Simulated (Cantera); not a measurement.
A freely propagating, adiabatic, planar premixed flame of C2H6 : O2 : N2 = 1 : 5.15 : 19.4 (molar parts), equivalence ratio 0.68, unburnt at 325 K and 0.336 atm; mixture-averaged transport, grid criteria slope 0.08 and curve 0.16, no radiation.

Cantera simulation using GRI-Mech 3.0 (53 species, 325 reactions); the numbers are that mechanism's predictions, not measurements. Burning velocities carry a grid error of a few per cent, more on coarse grids.

Task: What does this change do: inlet temperature 325 to 673 K?

Result: 
| quantity | before | after |
|---|---|---|
| laminar burning velocity | 35.3 cm/s | 153 cm/s |
| thermal thickness | 1.25 mm | 0.859 mm |
| peak x(C2H2) | 0.000135 | 0.000300 |
| peak x(CO) | 0.0358 | 0.0451 |

Task: What does this change do: 0.13 parts H2 added?

Result: 
| quantity | before | after |
|---|---|---|
| laminar burning velocity | 35.3 cm/s | 37.6 cm/s |
| thermal thickness | 1.25 mm | 1.20 mm |
| peak x(C2H2) | 0.000135 | 0.000139 |
| peak x(CO) | 0.0358 | 0.0365 |
